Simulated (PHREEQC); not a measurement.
0.038 mol of Pyrite (FeS2) reacts with 1 kg of water holding 0.00011 mol NaHCO3 at 25 °C by the database's rate law, with log area 0.7 (m² per mol), exponents 0.67, 0.5 (O2) and -0.11 (H+). Oxygen alone is held at its pressure in air (log pO2 = -0.68). No CO2 enters from the air. No other solid was allowed to form.

All values are PHREEQC results (ion-association model, phreeqc.dat), not measurements.

Predict pH, dissolved Fe (mol/kgw), dissolved S (mol/kgw) at time (s) = 100000, 250000, 450000.


```csv
time (s),pH,dissolved Fe (mol/kgw),dissolved S (mol/kgw)
100000,6.59,1.20e-5,2.40e-5
250000,5.90,2.66e-5,5.33e-5
450000,4.77,4.21e-5,8.43e-5
```

Along this series the solution becomes supersaturated in solids that the run did not let form, among them Hematite.
